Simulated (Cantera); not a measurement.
Input (Python, Cantera) and output of one run.

```python
import numpy as np
import cantera as ct

gas_names = [...]  # 151 gases of nasa_gas.yaml made of C, H, N, O, Si
cond_names = """
    C(gr) C6H6(L) C7H8(L) C8H18(L),n-octa H2O(s) H2O(L) Si(cr) Si(L) SiC(b) SiO2(Lqz) SiO2(hqz) SiO2(L)
    Si2N2O(s) Si3N4(a)
""".split()


# ... load() reads the species with a 1 bar reference pressure and builds the phases ...
atoms = {
    'Si2H6': {'Si': 2, 'H': 6},
    'CO2': {'C': 1, 'O': 2},
    'N2': {'N': 2},
    'O3': {'O': 3},
}
top_T = {'C(gr)': 4500, 'SiC(b)': 3050, 'Si2N2O(s)': 2100, 'Si3N4(a)': 2400}  # K; cautious upper limits of use, not melting points


# ... equilibrate(T, P, feed) seeds the gas with the atoms and calls Mixture.equilibrate('TP', solver="vcs", rtol=1e-11, max_steps=5000) ...
results = []
P = 38000  # Pa
for T in [500, 600, 700, 800, 900, 1000, 1100, 1200, 1300]:
    for m in [1.5, 4.5, 7.5, 10, 13, 16, 19, 22, 25, 28, 31, 34, 37]:
        feed = {'Si2H6': 1, 'CO2': 0.4, 'N2': m, 'O3': 0.45}  # mol
        mix = equilibrate(T, P, feed)
        results.append((T, P, feed, dict(zip(mix.species_names, mix.species_moles))))

for T, P, feed, n in results:
    print(f"{T:7g} {feed['N2']:10.4g}  " + (" + ".join(c for c in cond_names if n.get(c, 0) > 1e-12) or "gas only"))
```

Output:

```
    500        1.5  SiO2(Lqz) + Si2N2O(s)
    500        4.5  SiO2(Lqz) + Si2N2O(s)
    500        7.5  SiO2(Lqz) + Si2N2O(s)
    500         10  SiO2(Lqz) + Si2N2O(s)
    500         13  SiO2(Lqz) + Si2N2O(s)
    500         16  SiO2(Lqz) + Si2N2O(s)
    500         19  SiO2(Lqz) + Si2N2O(s)
    500         22  SiO2(Lqz) + Si2N2O(s)
    500         25  SiO2(Lqz) + Si2N2O(s)
    500         28  SiO2(Lqz) + Si2N2O(s)
    500         31  SiO2(Lqz) + Si2N2O(s)
    500         34  SiO2(Lqz) + Si2N2O(s)
    500         37  SiO2(Lqz) + Si2N2O(s)
    600        1.5  SiO2(Lqz) + Si2N2O(s)
    600        4.5  SiO2(Lqz) + Si2N2O(s)
    600        7.5  SiO2(Lqz) + Si2N2O(s)
    600         10  SiO2(Lqz) + Si2N2O(s)
    600         13  SiO2(Lqz) + Si2N2O(s)
    600         16  SiO2(Lqz) + Si2N2O(s)
    600         19  SiO2(Lqz) + Si2N2O(s)
    600         22  SiO2(Lqz) + Si2N2O(s)
    600         25  SiO2(Lqz) + Si2N2O(s)
    600         28  SiO2(Lqz) + Si2N2O(s)
    600         31  SiO2(Lqz) + Si2N2O(s)
    600         34  SiO2(Lqz) + Si2N2O(s)
    600         37  SiO2(Lqz) + Si2N2O(s)
    700        1.5  SiO2(Lqz) + Si2N2O(s)
    700        4.5  SiO2(Lqz) + Si2N2O(s)
    700        7.5  SiO2(Lqz) + Si2N2O(s)
    700         10  SiO2(Lqz) + Si2N2O(s)
    700         13  SiO2(Lqz) + Si2N2O(s)
    700         16  SiO2(Lqz) + Si2N2O(s)
    700         19  SiO2(Lqz) + Si2N2O(s)
    700         22  SiO2(Lqz) + Si2N2O(s)
    700         25  SiO2(Lqz) + Si2N2O(s)
    700         28  SiO2(Lqz) + Si2N2O(s)
    700         31  SiO2(Lqz) + Si2N2O(s)
    700         34  SiO2(Lqz) + Si2N2O(s)
    700         37  SiO2(Lqz) + Si2N2O(s)
    800        1.5  SiO2(Lqz) + Si2N2O(s)
    800        4.5  C(gr) + SiO2(Lqz) + Si2N2O(s)
    800        7.5  C(gr) + SiO2(Lqz) + Si2N2O(s)
    800         10  C(gr) + SiO2(Lqz) + Si2N2O(s)
    800         13  C(gr) + SiO2(Lqz) + Si2N2O(s)
    800         16  C(gr) + SiO2(Lqz) + Si2N2O(s)
    800         19  C(gr) + SiO2(Lqz) + Si2N2O(s)
    800         22  C(gr) + SiO2(Lqz) + Si2N2O(s)
    800         25  C(gr) + SiO2(Lqz) + Si2N2O(s)
    800         28  C(gr) + SiO2(Lqz) + Si2N2O(s)
    800         31  C(gr) + SiO2(Lqz) + Si2N2O(s)
    800         34  C(gr) + SiO2(Lqz) + Si2N2O(s)
    800         37  C(gr) + SiO2(Lqz) + Si2N2O(s)
    900        1.5  C(gr) + SiO2(hqz) + Si2N2O(s)
    900        4.5  C(gr) + SiO2(hqz) + Si2N2O(s)
    900        7.5  C(gr) + SiO2(hqz) + Si2N2O(s)
    900         10  C(gr) + SiO2(hqz) + Si2N2O(s)
    900         13  C(gr) + SiO2(hqz) + Si2N2O(s)
    900         16  C(gr) + SiO2(hqz) + Si2N2O(s)
    900         19  C(gr) + SiO2(hqz) + Si2N2O(s)
    900         22  C(gr) + SiO2(hqz) + Si2N2O(s)
    900         25  C(gr) + SiO2(hqz) + Si2N2O(s)
    900         28  C(gr) + SiO2(hqz) + Si2N2O(s)
    900         31  C(gr) + SiO2(hqz) + Si2N2O(s)
    900         34  C(gr) + SiO2(hqz) + Si2N2O(s)
    900         37  C(gr) + SiO2(hqz) + Si2N2O(s)
   1000        1.5  C(gr) + SiO2(hqz) + Si2N2O(s)
   1000        4.5  C(gr) + SiO2(hqz) + Si2N2O(s)
   1000        7.5  C(gr) + SiO2(hqz) + Si2N2O(s)
   1000         10  C(gr) + SiO2(hqz) + Si2N2O(s)
   1000         13  C(gr) + SiO2(hqz) + Si2N2O(s)
   1000         16  C(gr) + SiO2(hqz) + Si2N2O(s)
   1000         19  C(gr) + SiO2(hqz) + Si2N2O(s)
   1000         22  C(gr) + SiO2(hqz) + Si2N2O(s)
   1000         25  C(gr) + SiO2(hqz) + Si2N2O(s)
   1000         28  C(gr) + SiO2(hqz) + Si2N2O(s)
   1000         31  C(gr) + SiO2(hqz) + Si2N2O(s)
   1000         34  C(gr) + SiO2(hqz) + Si2N2O(s)
   1000         37  C(gr) + SiO2(hqz) + Si2N2O(s)
   1100        1.5  C(gr) + SiO2(hqz) + Si2N2O(s)
   1100        4.5  C(gr) + SiO2(hqz) + Si2N2O(s)
   1100        7.5  C(gr) + SiO2(hqz) + Si2N2O(s)
   1100         10  C(gr) + SiO2(hqz) + Si2N2O(s)
   1100         13  C(gr) + SiO2(hqz) + Si2N2O(s)
   1100         16  C(gr) + SiO2(hqz) + Si2N2O(s)
   1100         19  C(gr) + SiO2(hqz) + Si2N2O(s)
   1100         22  C(gr) + SiO2(hqz) + Si2N2O(s)
   1100         25  C(gr) + SiO2(hqz) + Si2N2O(s)
   1100         28  C(gr) + SiO2(hqz) + Si2N2O(s)
   1100         31  C(gr) + SiO2(hqz) + Si2N2O(s)
   1100         34  C(gr) + SiO2(hqz) + Si2N2O(s)
   1100         37  C(gr) + SiO2(hqz) + Si2N2O(s)
   1200        1.5  C(gr) + SiO2(hqz) + Si2N2O(s)
   1200        4.5  C(gr) + SiO2(hqz) + Si2N2O(s)
   1200        7.5  C(gr) + SiO2(hqz) + Si2N2O(s)
   1200         10  C(gr) + SiO2(hqz) + Si2N2O(s)
   1200         13  C(gr) + SiO2(hqz) + Si2N2O(s)
   1200         16  SiO2(hqz) + Si2N2O(s)
   1200         19  SiO2(hqz) + Si2N2O(s)
   1200         22  SiO2(hqz) + Si2N2O(s)
   1200         25  SiO2(hqz) + Si2N2O(s)
   1200         28  SiO2(hqz) + Si2N2O(s)
   1200         31  SiO2(hqz) + Si2N2O(s)
   1200         34  SiO2(hqz) + Si2N2O(s)
   1200         37  SiO2(hqz) + Si2N2O(s)
   1300        1.5  C(gr) + SiO2(hqz) + Si2N2O(s)
   1300        4.5  SiO2(hqz) + Si2N2O(s)
   1300        7.5  SiO2(hqz) + Si2N2O(s)
   1300         10  SiO2(hqz) + Si2N2O(s)
   1300         13  SiO2(hqz) + Si2N2O(s)
   1300         16  SiO2(hqz) + Si2N2O(s)
   1300         19  SiO2(hqz) + Si2N2O(s)
   1300         22  SiO2(hqz) + Si2N2O(s)
   1300         25  SiO2(hqz) + Si2N2O(s)
   1300         28  SiO2(hqz) + Si2N2O(s)
   1300         31  SiO2(hqz) + Si2N2O(s)
   1300         34  SiO2(hqz) + Si2N2O(s)
   1300         37  SiO2(hqz) + Si2N2O(s)
```

These are equilibrium values from Cantera (NASA tables, ideal gas, pure condensed phases), not measurements of a reactor. The feed counts by its element totals alone. N2 is the only nitrogen source here; it is nearly inert below about 1500 K, so the nitride shown seldom forms there in practice. Mutual solubility and eutectic melting of coexisting phases are not modelled. The tables hold silica as quartz up to 1696 K and as liquid above; real silica turns to tridymite and cristobalite and melts near 1996 K.
